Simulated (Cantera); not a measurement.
Predominance diagram of V at 352 °C against the partial pressures of O₂ and N₂ (log10, bar). Source: NASA polynomial tables (part measured, part estimated), evaluated in Cantera. Candidates: V(s), VN(s), VO(s), V₂O₃(s), V₂O₄(s), V₂O₅(s). Only these pure phases compete in this equilibrium. VN, VO: taken at fixed stoichiometry. Not in the tables: V₃O₅ to V₆O₁₃, V₂N.

### Question
Which phase is stable at these pairs, and which metal-bearing vapour leads over it? (-54.4, -23.7); (-26.7, -2.2); (-12.8, -25.8); (-12.8, -28); (-12.8, -10.8); (-22.1, 0); (-49.8, -21.5)

### Answer
```
log p(O₂)  log p(N₂)    phase  chief vapour  log p (bar)
---------  ---------  -------  ------------  -----------
-54.4          -23.7    VO(s)            VO        -36.9
-26.7           -2.2  V₂O₃(s)           VO₂        -29.8
-12.8          -25.8  V₂O₄(s)           VO₂        -29.6
-12.8            -28  V₂O₄(s)           VO₂        -29.6
-12.8          -10.8  V₂O₄(s)           VO₂        -29.6
-22.1              0  V₂O₄(s)           VO₂        -29.6
-49.8          -21.5  V₂O₃(s)           VO₂        -35.5
```
